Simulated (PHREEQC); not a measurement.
Solution (70 °C): 0.0028 mol/kgw Na2S, 0.0043 mol/kgw HCl and 0.06 mol/kgw NaAsO2. Closed to the air; pH follows from the charge balance.

Model: ion-association model, wateq4f.dat, run in PHREEQC.

- pH = 10.08
- ionic strength = 0.0656 mol/kgw
- total alkalinity = 61.3 meq/kg

| species | molality | activity | log γ |
|---|---|---|---|
| Na+ | 0.0656 | 0.0519 | -0.101 |
| H2AsO3- | 0.0574 | 0.0453 | -0.103 |
| Cl- | 0.00430 | 0.00335 | -0.109 |
| OH- | 0.00237 | 0.00184 | -0.110 |
| AsS(OH)(HS)- | 0.00134 | 0.00106 | -0.100 |
| H3AsO3 | 0.00122 | 0.00124 | 0.007 |
| HS- | 0.000124 | 9.66e-5 | -0.110 |
| HAsO3-2 | 1.51e-5 | 5.85e-6 | -0.411 |
| S-2 | 5.11e-6 | 2.04e-6 | -0.400 |

No solid was allowed to form. Away from 25 °C the constants follow the database's enthalpies or fits; those with neither stay at their 25 °C values. The polysulfide entries of wateq4f.dat were taken out for this run.
